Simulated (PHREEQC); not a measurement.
Dissolve 0.0078 mol HF, 0.0058 mol H2SiF6 and 0.00022 mol H2SO4 per kg of water at 5 °C. It is in equilibrium with CO2 at log p = -2 (atm). Otherwise closed; pH follows from the charge balance.

Model: ion-association model, wateq4f.dat, run in PHREEQC.

Q: Give the saturation index SI = log(IAP/K) of Quartz (SiO2), Chalcedony (SiO2), SiO2(a) (SiO2), before anything precipitates. Which could form?

A: Quartz -1.89; Chalcedony -2.39; SiO2(a) -3.30. All of them are undersaturated. (pH 1.95.)

At this temperature some constants are extrapolated from 25 °C, and those without enthalpy data are left unchanged. SiF6-2 is the database's only silicon fluoride.
